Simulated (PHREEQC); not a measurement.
## City or well water: an equilibrium model

Synthetic water in mmol/kgw, 20 °C, pH 8.29, pe 8.3: Na 0.89; K 0.03; Ca 0.191; Mg 0.0724; Cl 0.223; S(6) 0.353; Alkalinity (meq/kgw) 0.567; O(0) (counted as O atoms) 0.00177; Si 0.000244; Cu(2) 0.000589; Ba 0.00755.

Valence states are taken as typed.

All values are PHREEQC results (ion-association model, wateq4f.dat), not measurements.

```
Property                        Value
--------------------  ---------------
ionic strength        0.00205 mol/kgw
charge-balance error           -1.1 %
```

```csv
species,molality,activity,log γ
Na+,0.000888,0.000846,-0.021
HCO3-,0.000550,0.000524,-0.021
SO4-2,0.000340,0.000279,-0.085
Cl-,0.000223,0.000212,-0.022
Ca+2,0.000181,0.000149,-0.085
Mg+2,6.86e-5,5.65e-5,-0.084
```

No solid was allowed to form. Saturation is exceeded, for instance for Barite; the values hold only as long as no solid forms. The database's constant for dissolved Cu(OH)2 is higher than later reviews accept.
